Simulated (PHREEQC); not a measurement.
## Acid rinse or clean: an equilibrium model

Dissolve 180 mmol/kgw HF, 0.23 mmol/kgw CuSO4 and 18 mmol/kgw KCl at 77 °C. Closed to the air; pH follows from the charge balance.

All values are PHREEQC results (ion-association model, wateq4f.dat), not measurements.

Q: Give the saturation index SI = log(IAP/K) of Chalcanthite (CuSO4:5H2O), Tenorite (CuO), before anything precipitates. Which could form?

A: Chalcanthite -5.96; Tenorite -5.79. All of them are undersaturated. (pH 2.10.)

wateq4f.dat counts part of the HF as a dimer, H2F2, which phreeqc.dat doesn't know; its constant is uncertain. Away from 25 °C the constants follow the database's enthalpies or fits; those with neither stay at their 25 °C values.
